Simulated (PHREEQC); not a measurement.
Part of a PHREEQC output (ion-association model, phreeqc.dat) (species under 1e-09 mol/kgw left out):

```
Initial solution 1.

-----------------------------Solution composition------------------------------

	Elements           Molality       Moles

	Cl                9.000e-01   9.000e-01
	Na                1.106e+00   1.106e+00
	S(6)              1.270e-01   1.270e-01

----------------------------Description of solution----------------------------

                                       pH  =   1.891      Charge balance
                                       pe  =   4.000
    Specific Conductance (µS/cm,  70°C)  = 176222
                        Density (g/cm³)  =   1.02425
                               Volume (L)  =   1.04426
                        Activity of water  =   0.964
                 Ionic strength (mol/kgw)  =   1.125e+00
                       Mass of water (kg)  =   1.000e+00
                 Total alkalinity (eq/kg)  =  -4.800e-02
                       Temperature (°C)  =  70.00
                  Electrical balance (eq)  =  -1.030e-12
 Percent error, 100*(Cat-|An|)/(Cat+|An|)  =  -0.00
                               Iterations  =   9
                                  Total H  = 1.110604e+02
                                  Total O  = 5.601422e+01

----------------------------Distribution of species----------------------------

                                               Log       Log       Log    mole V
   Species          Molality    Activity  Molality  Activity     Gamma  cm³/mol

   H+              1.778e-02   1.286e-02    -1.750    -1.891    -0.141      0.00
   H2O             5.551e+01   9.642e-01     1.744    -0.016     0.000     18.43
Cl            9.000e-01
   Cl-             9.000e-01   5.193e-01    -0.046    -0.285    -0.239     19.08
Na            1.106e+00
   Na+             1.058e+00   7.511e-01     0.025    -0.124    -0.149      0.89
   NaSO4-          4.783e-02   3.002e-02    -1.320    -1.523    -0.202     21.82
S(6)          1.270e-01
   SO4-2           4.894e-02   6.224e-03    -1.310    -2.206    -0.896     21.61
   NaSO4-          4.783e-02   3.002e-02    -1.320    -1.523    -0.202     21.82
   HSO4-           3.022e-02   2.406e-02    -1.520    -1.619    -0.099     42.68

------------------------------Saturation indices-------------------------------

  Phase               SI** log IAP   log K(343 K,   1 atm)

  H2(g)           -11.96    -15.10   -3.14  H2
  H2O(g)           -0.53     -0.02    0.51  H2O
  Halite           -2.01     -0.41    1.60  NaCl
  O2(g)           -46.50    -49.59   -3.09  O2

**For a gas, SI = log10(fugacity). Fugacity = pressure * phi / 1 atm.
  For ideal gases, phi = 1.
```

Problem. What share of the S does its main species hold, and what mean charge does dissolved S carry?

Solution. SO4-2 holds 39 % of the S; over all its species the charge per S is -1.39.

This is a speciation only: nothing precipitates in the calculation. Ionic strength above about 0.7 mol/kgw puts this run outside the model's range. Complexes and solids missing from the database can't appear. Away from 25 °C the constants follow the database's enthalpies or fits; those with neither stay at their 25 °C values. Rows of some solids may be left out of the saturation table. The pe isn't typed and stays at its default of 4, so the indices of metals, sulfur and redox gases mean little. Solids whose constants lack an enthalpy keep their 25 °C log K in the table.
